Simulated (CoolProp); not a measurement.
The fluid at 298.15 K and 1.84 MPa is throttled through a valve to 0.577 MPa with no heat exchange. The same conditions are run with several fluids, on thermodynamics alone (safety and materials aside).

The numbers come from the reference Helmholtz-energy equation of state of each fluid (benzene: Thol 2012; diethyl ether: Thol 2014; methanol: de Reuck 1993; n-perfluorobutane: Gao 2022; p-xylene: Zhou 2012) in CoolProp.

```csv
fluid,temperature change (K),final density (kg/m³)
benzene,[?],873
diethyl ether,+0.4,708
methanol,+0.4,[?]
n-perfluorobutane,+0.2,1500
p-xylene,[?],857
```

Q: Fill in the missing entries.

A: 
- benzene, temperature change (K): +0.5
- methanol, final density (kg/m³): 786
- p-xylene, temperature change (K): +0.6
